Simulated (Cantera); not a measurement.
A Cantera script and what it prints.

```python
import numpy as np
import cantera as ct

gas_names = """
    C CH CH2 CH3 CH2OH CH3O CH4 CH3OH CN CO CO2 COOH C2 C2H CHCO,ketyl C2H2,acetylene C2H2,vinylidene
    CH2CO,ketene C2H3,vinyl CH3CN CH3CO,acetyl C2H4 C2H4O,ethylen CH3CHO,ethanal CH3COOH (HCOOH)2 C2H5
    C2H6 CH3OCH3 C2H5OH CCN CNC C2N2 C2O C3 C3H3,propargyl C3H4,allene C3H4,propyne C3H4,cyclo-
    C3H5,allyl C3H6,propylene C3H6,cyclo- C3H6O C3H7,n-propyl C3H7,i-propyl C3H8 C3H8O,1propanol
    C3H8O,2propanol C3O2 C4 C4H2 C4H4,1,3-cyclo- C4H6,butadiene C4H6,2-butyne C4H6,cyclo- C4H8,1-butene
    C4H8,cis2-buten C4H8,tr2-butene C4H8,isobutene C4H8,cyclo- (CH3COOH)2 C4H9,n-butyl C4H9,i-butyl
    C4H9,s-butyl C4H9,t-butyl C4H10,isobutane C4H10,n-butane C4N2 C5 C5H6,1,3cyclo- C5H8,cyclo-
    C5H10,1-pentene C5H10,cyclo- C5H11,pentyl C5H11,t-pentyl C5H12,n-pentane C5H12,i-pentane
    CH3C(CH3)2CH3 C6H2 C6H5,phenyl C6H5O,phenoxy C6H6 C6H5OH,phenol C6H10,cyclo- C6H12,1-hexene
    C6H12,cyclo- C6H13,n-hexyl C7H7,benzyl C7H8 C7H8O,cresol C7H14,1-heptene C7H15,n-heptyl
    C7H16,n-heptane C8H8,styrene C8H10,ethylbenz C8H16,1-octene C8H17,n-octyl C8H18,isooctane
    C8H18,n-octane C9H19,n-nonyl C10H8,naphthale C10H21,n-decyl C12H9,o-bipheny C12H10,bipheny H HCN HCO
    HCCN HNC HNCO HNO HNO2 HNO3 HO2 H2 HCHO,formaldehy HCOOH H2O H2O2 N NCO NH NH2 NH3 NH2OH NO NO2 NO3
    N2 N2H2 N2H4 N2O O OH O2 O3
""".split()
cond_names = """
    C(gr) C6H6(L) C7H8(L) C8H18(L),n-octa H2O(s) H2O(L)
""".split()


def load(file, names, dense=False):
    # The tables refer to 1 bar. Condensed volumes are neglected.
    table = {s.name: s for s in ct.Species.list_from_file(file)}
    out = []
    for n in names:
        d = dict(table[n].input_data)
        d["thermo"] = dict(d["thermo"], **{"reference-pressure": 1e5})
        if dense:
            d["equation-of-state"] = {"model": "constant-volume", "density": "1e6 g/cm^3"}
        out.append(ct.Species.from_dict(d))
    return out


gas = ct.Solution(thermo="ideal-gas", species=load("nasa_gas.yaml", gas_names))
cond = {s.name: ct.Solution(thermo="fixed-stoichiometry", species=[s], name=s.name)
        for s in load("nasa_condensed.yaml", cond_names, dense=True)}
atoms = {
    'C2H2': {'C': 2, 'H': 2},
    'O2': {'O': 2},
    'N2': {'N': 2},
}
top_T = {'C(gr)': 4500}  # K; cautious upper limits of use, not melting points


def equilibrate(T, P, feed):
    n = {}
    for name, mol in feed.items():
        for a, k in atoms[name].items():
            n[a] = n.get(a, 0.0) + k * mol
    gas.TPX = T, P, n
    mass = sum(n.values()) * gas.mean_molecular_weight
    gas.equilibrate("TP")
    valid = [c for c in cond.values() if c.min_temp <= T <= top_T.get(c.name, c.max_temp)]
    mix = ct.Mixture([(gas, mass / gas.mean_molecular_weight)] + [(c, 0.0) for c in valid])
    mix.T, mix.P = T, P
    mix.equilibrate("TP", solver="vcs", rtol=1e-11, max_steps=5000)
    return mix


results = []
feed = {'C2H2': 1, 'O2': 0.24, 'N2': 19}  # mol
T = 2273  # K
for P in [10, 100, 1000, 10000, 100000, 1000000, 10000000]:
    mix = equilibrate(T, P, feed)
    results.append((T, P, feed, dict(zip(mix.species_names, mix.species_moles))))

top = {s: max(r[3][s] / sum(r[3][g] for g in gas_names) for r in results) for s in gas_names}
cols = sorted((s for s in top if top[s] > 0.0001), key=lambda s: -top[s])[:6]
seen = [c for c in cond_names if any(r[3].get(c, 0) > 1e-12 for r in results)]
print("log10 of partial pressures in bar; condensed amounts in mol")
print(f"{'P/Pa':>10s}" + "".join(f"{s[:9]:>10s}" for s in cols + seen))
for T, P, feed, n in results:
    ng = sum(n[g] for g in gas_names)
    print(f"{P:10.4g}" + "".join(f"{np.log10(max(n[s] / ng * P / 1e5, 1e-99)):10.3f}" for s in cols)
          + "".join(f"{n.get(c, 0):10.4g}" for c in seen))
```

Result:

```
log10 of partial pressures in bar; condensed amounts in mol
      P/Pa        N2         H        H2        CO       HCN        CN     C(gr)
        10    -4.051    -5.127    -6.103    -5.647    -6.498    -6.914      1.41
       100    -3.043    -4.385    -4.619    -4.639    -5.252    -6.410     1.379
      1000    -2.038    -3.795    -3.438    -3.634    -4.159    -5.908     1.355
     1e+04    -1.036    -3.265    -2.379    -2.631    -3.129    -5.407     1.346
     1e+05    -0.035    -2.756    -1.360    -1.630    -2.119    -4.906     1.343
     1e+06     0.965    -2.253    -0.355    -0.630    -1.116    -4.406     1.342
     1e+07     1.965    -1.753     0.646     0.370    -0.116    -3.906     1.341
```

Equilibrium computed with Cantera from the NASA thermochemical tables; the gas is ideal and each condensed phase is pure. The ideal-gas law is rough above about 30 bar.
